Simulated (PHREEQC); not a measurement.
Synthetic water in mg/kgw, 35 °C, pH 6.67: Na 2460; K 1040; Ca 138; Mg 101; Cl 5170; S(6) as SO4 243; Alkalinity as HCO3 1.17e-05; Si as SiO2 1.09; Ba 2.75.

Valence states are taken as typed.

Equilibrium calculation in PHREEQC: Pitzer model, pitzer.dat.

No solid was allowed to form.

What specific conductance, density does the model give?

specific conductance 19300 µS/cm; density 1.000 g/cm³.

In which forms is C present?

HCO3- 75 %, CO2 25 % of the C.

Examples of supersaturated solids here: Barite. Others may be too.
